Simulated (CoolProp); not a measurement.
The fluid at 421.53 K and 6.42 MPa is throttled through a valve to 4.17 MPa with no heat exchange. The same conditions are run with several fluids, on thermodynamics alone (safety and materials aside).

Values from CoolProp's reference Helmholtz-energy equation of state of each fluid (1-butene: Lemmon 2005; R134a: Tillner-Roth 1994; R124: de Vries 1995; c-C4F8 (RC318): Platzer 1990; propyne: Polt 1992). The equations of Platzer and Polt are older, rougher fits.

Q: Rank 1-butene, R134a, R124, c-C4F8 (RC318), propyne by temperature change (K), highest first.

A: 1-butene (-5.4), c-C4F8 (RC318) (-10.2), R124 (-17.3), R134a (-20.2), propyne (-27.0)

```csv
fluid,final phase,final density (kg/m³)
1-butene,liquid,360
R134a,supercritical,197
R124,supercritical,501
c-C4F8 (RC318),supercritical,657
propyne,gas,81.4
```
